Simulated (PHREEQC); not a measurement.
PHREEQC input (ion-association model, phreeqc.dat):

```
SOLUTION 1
  temp 25
  units mmol/kgw
  pH 7 charge
END
USE solution 1
INCREMENTAL_REACTIONS true
KINETICS 1
  Pyrite
    -m0 1.9
    -parms 1.3 0.67 0.5 -0.11
  -steps 125000 125000 125000 125000 125000 125000 125000 125000 125000 125000 125000 125000 125000 125000 125000 125000
  -cvode true
EQUILIBRIUM_PHASES 1
  Goethite 0 0
  O2(g) -0.68 10
SELECTED_OUTPUT 1
  -reset false
  -pH true
  -pe true
  -ionic_strength true
  -water true
  -kinetic_reactants Pyrite
  -totals Fe S Fe(2) Fe(3) S(-2) S(6)
  -molalities H+ Fe+2 SO4-2 OH- O2 HSO4- S-2 HS- H2S FeOH+
    Fe(OH)3- FeSO4 FeHSO4+ Fe(HS)2 Fe(HS)3- Fe+3 FeOH+2 Fe(OH)2+ Fe(OH)3 Fe(OH)4-
    Fe(OH)2 Fe2(OH)2+4 Fe3(OH)4+5 FeSO4+ FeHSO4+2 Fe(SO4)2-
  -equilibrium_phases Goethite
  -saturation_indices Pyrite
PRINT
  -reset false
END
```

Selected output (columns that matter, 15 of 16 rows; time (s) added in front):

```
time (s)	pH	mu	Fe	S	m_H+	m_SO4-2	m_OH-	m_HSO4-	m_Fe+3	m_FeSO4+	Goethite	si_Pyrite	k_Pyrite	dk_Pyrite
125000	2.4661	0.0052872	7.7096e-08	0.0020482	0.0036675	0.0016195	3.2032e-12	0.00042859	7.5223e-09	5.6418e-08	0.001024	-227.32	1.899	-0.001024
250000	2.2244	0.0091886	5.7546e-07	0.0038371	0.0065118	0.0026759	1.8776e-12	0.0011607	4.6755e-08	4.649e-07	0.0019178	-225.99	1.8981	-0.00089436
375000	2.0858	0.012588	1.8569e-06	0.0055422	0.0090618	0.0035234	1.3854e-12	0.0020171	1.3479e-07	1.5291e-06	0.0027689	-225.24	1.8972	-0.00085236
500000	1.9885	0.015685	4.2318e-06	0.0071953	0.011433	0.004246	1.1205e-12	0.0029452	2.8471e-07	3.4938e-06	0.0035928	-224.73	1.8964	-0.00082632
625000	1.9135	0.018571	7.9771e-06	0.0088109	0.013677	0.0048829	9.5216e-13	0.0039203	5.077e-07	6.5655e-06	0.0043966	-224.34	1.8956	-0.00080752
750000	1.8526	0.0213	1.3345e-05	0.010397	0.015826	0.005456	8.345e-13	0.0049282	8.1375e-07	1.0924e-05	0.0051841	-224.02	1.8948	-0.00079282
875000	1.8013	0.023904	2.0572e-05	0.01196	0.017897	0.0059795	7.47e-13	0.0059598	1.2119e-06	1.6729e-05	0.0059576	-223.76	1.894	-0.00078077
1.125e+06	1.7181	0.028824	4.1464e-05	0.015026	0.021854	0.0069132	6.2452e-13	0.0080715	2.3177e-06	3.3234e-05	0.0074691	-223.34	1.8925	-0.00076177
1.25e+06	1.6834	0.031168	5.5532e-05	0.016535	0.023756	0.0073356	5.7967e-13	0.0091439	3.0403e-06	4.418e-05	0.008209	-223.17	1.8917	-0.00075399
1.375e+06	1.652	0.033448	7.2267e-05	0.01803	0.025615	0.007734	5.4205e-13	0.010224	3.8851e-06	5.7067e-05	0.0089393	-223.01	1.891	-0.00074705
1.5e+06	1.6235	0.035673	9.1843e-05	0.019513	0.027435	0.0081115	5.0998e-13	0.011309	4.8584e-06	7.1991e-05	0.0096605	-222.87	1.8902	-0.00074077
1.625e+06	1.5973	0.037848	0.00011443	0.020985	0.029219	0.0084709	4.8227e-13	0.012398	5.966e-06	8.9038e-05	0.010373	-222.74	1.8895	-0.00073506
1.75e+06	1.5732	0.039978	0.00014018	0.022446	0.030969	0.008814	4.5807e-13	0.013489	7.2131e-06	0.00010829	0.011077	-222.62	1.8888	-0.0007298
1.875e+06	1.5507	0.042067	0.00016924	0.023897	0.032688	0.0091428	4.3672e-13	0.014582	8.6047e-06	0.00012981	0.011773	-222.51	1.8881	-0.00072495
2e+06	1.5298	0.044119	0.00020176	0.025339	0.034378	0.0094586	4.1774e-13	0.015675	1.0145e-05	0.00015367	0.012461	-222.41	1.8873	-0.00072045
```
